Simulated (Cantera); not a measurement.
Standard-state values (1 bar) from the NASA 1993 polynomials, evaluated with Cantera. Values are per mole of reaction as written; species without (g) are pure solids or liquids, kept so even where they would boil at 1 bar.

### Question
Between 400 and 650 K, where is each reaction favourable under standard conditions?
- H2O(g) + Hg → HgO + H2(g)

### Answer
- H2O(g) + Hg → HgO + H2(g): ΔG° is 176 kJ at 400 K and 190 kJ at 650 K; it stays positive (K < 1). ΔH° is 157 kJ and ΔS° -51 J/K at 650 K.
